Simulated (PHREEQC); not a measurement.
Predominance of As at 25 °C: total As 4e-08 mol/kgw, Cl 0.0007, in an inert sodium salt; pH is set by adding NaOH or an inert acid, and the ionic strength runs from 0.10 to 0.25 mol/kgw over the map. No CO2 enters from the air. The second axis is pe, inside the stability field of water, with full redox equilibrium. Only these solids could form: Arsenolite, As_native.  Each point names the form that holds most of the As.

The numbers come from PHREEQC with the ion-association model, wateq4f.dat.

**Question.** Which form predominates at each of these points? (1) pH 1, pe 12.5 (Eh 0.74 V); (2) pH 8, pe 0.5 (Eh 0.03 V); (3) pH 4, pe 11 (Eh 0.65 V); (4) pH 4, pe 2 (Eh 0.12 V); (5) pH 13, pe -7 (Eh -0.41 V); (6) pH 6, pe -1 (Eh -0.06 V).

**Answer.** (1) H3AsO4 (aq); (2) HAsO4-2; (3) H2AsO4-; (4) H3AsO3 (aq); (5) AsO4-3; (6) H3AsO3 (aq).

Phases and species missing from the database can't appear, and slow reactions may keep a real system off this map.  Bromine and chlorine redox is not in the database.
